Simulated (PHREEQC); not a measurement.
Consider water at 25 °C with 0.058 mol/kgw LiCl, 0.66 mol/kgw FeCl2 and 0.00058 mol/kgw NaCl. It is in equilibrium with CO2 at log p = -1 (atm). Otherwise closed; pH follows from the charge balance.

All values are PHREEQC results (ion-association model, phreeqc.dat), not measurements.

Q: Give the saturation index SI = log(IAP/K) of Siderite (FeCO3), Halite (NaCl), before anything precipitates. Which could form?

A: Siderite -1.38; Halite -5.03. All of them are undersaturated. (pH 3.95.)

Caution: at this ionic strength the ion-association model is outside its range; a Pitzer model would be the better tool where its parameters exist.

A positive SI says that a solid can form, not how fast.
